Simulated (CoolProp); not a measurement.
A single-stage vapour-compression cycle with the fluid: evaporating at 271.15 K (dew point), condensing at 319.15 K (bubble point), superheat 2 K, subcooling 2 K, compressor efficiency 0.65, no pressure losses. The same conditions are run with several fluids, on thermodynamics alone (safety and materials aside).

Values from CoolProp's reference Helmholtz-energy equation of state of each fluid (R11: Jacobsen 1992; cis-2-butene: Lemmon 2005; R227EA: Lemmon 2016; R141b: Lemmon 2006; propane: Lemmon 2009; CF3OCH3 (HFE-143m): Akasaka 2012).

```csv
fluid,cooling COP,pressure ratio,discharge temperature (K),refrigerating effect (kJ/kg),volumetric capacity (kJ/m³)
R11,3.20,5.69,356.5,151,343
cis-2-butene,3.12,4.94,347.4,320,662
R227EA,2.59,4.56,319.4,73.0,1070
R141b,3.19,6.30,351.4,187,251
propane,2.81,3.52,340.5,257,2480
CF3OCH3 (HFE-143m),2.84,4.26,335.9,134,1540
```
